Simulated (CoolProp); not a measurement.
A single-stage vapour-compression cycle with the fluid: evaporating at 230.15 K (dew point), condensing at 300.15 K (bubble point), superheat 8 K, subcooling 5 K, compressor efficiency 0.8, no pressure losses. The same conditions are run with several fluids, on thermodynamics alone (safety and materials aside).

Values from CoolProp's reference Helmholtz-energy equation of state of each fluid (R152A: Outcalt 1996; sulfur dioxide: Gao 2016; n-perfluorobutane: Gao 2022; propylene: Lemmon 2013; 1-butene: Lemmon 2005).

| fluid | cooling COP | pressure ratio | discharge temperature (K) | refrigerating effect (kJ/kg) | volumetric capacity (kJ/m³) |
|---|---|---|---|---|---|
| R152A | 2.05 | … | 363.1 | 245 | 336 |
| sulfur dioxide | 1.96 | 23.3 | 498.2 | … | 196 |
| n-perfluorobutane | 1.45 | 21.2 | 300.2 | 45.4 | 74.1 |
| propylene | 1.96 | 9.75 | 348.1 | 289 | … |
| 1-butene | 2.08 | 17.0 | 339.4 | 295 | 157 |

Q: Complete the blanks.

A: 
- R152A, pressure ratio: 15.7
- sulfur dioxide, refrigerating effect (kJ/kg): 333
- propylene, volumetric capacity (kJ/m³): 794

The compression ends wet for: n-perfluorobutane.
